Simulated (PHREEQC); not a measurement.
A solution holds 0.00021 mol H3AsO4, 0.025 mol NaHCO3 and 0.00089 mol CuSO4 per kg of water, at 75 °C. Closed to the air; pH follows from the charge balance.

Model: ion-association model, wateq4f.dat, run in PHREEQC.

```yaml
pH: 7.41
ionic_strength: 0.0259 mol/kgw
total_alkalinity: 24.8 meq/kg
```

```json
[
 {"species": "Na+", "molality": "0.0246", "activity": "0.0208", "log γ": "-0.073"},
 {"species": "HCO3-", "molality": "0.0222", "activity": "0.0189", "log γ": "-0.070"},
 {"species": "CO2", "molality": "0.00154", "activity": "0.00155", "log γ": "0.003"},
 {"species": "SO4-2", "molality": "0.000821", "activity": "0.000424", "log γ": "-0.287"},
 {"species": "CuCO3", "molality": "0.000650", "activity": "0.000654", "log γ": "0.003"},
 {"species": "NaHCO3", "molality": "0.000220", "activity": "0.000221", "log γ": "0.003"},
 {"species": "HAsO4-2", "molality": "0.000164", "activity": "8.30e-5", "log γ": "-0.295"},
 {"species": "NaCO3-", "molality": "0.000143", "activity": "0.000122", "log γ": "-0.070"},
 {"species": "CO3-2", "molality": "6.92e-5", "activity": "3.63e-5", "log γ": "-0.281"},
 {"species": "NaSO4-", "molality": "6.82e-5", "activity": "5.80e-5", "log γ": "-0.070"},
 {"species": "Cu(CO3)2-2", "molality": "5.90e-5", "activity": "2.99e-5", "log γ": "-0.295"},
 {"species": "H2AsO4-", "molality": "4.61e-5", "activity": "3.89e-5", "log γ": "-0.074"},
 {"species": "Cu(OH)2", "molality": "4.56e-5", "activity": "4.59e-5", "log γ": "0.003"},
 {"species": "Cu2(OH)2+2", "molality": "4.48e-5", "activity": "2.27e-5", "log γ": "-0.295"}
]
```

Precipitation was switched off in this run. The solution is supersaturated, for example in Malachite, Cu(OH)2, so a real one may precipitate; this is no full list. Species that the database lacks are ignored. At this temperature some constants are extrapolated from 25 °C, and those without enthalpy data are left unchanged. The database has no arsenate complexes of Cu.
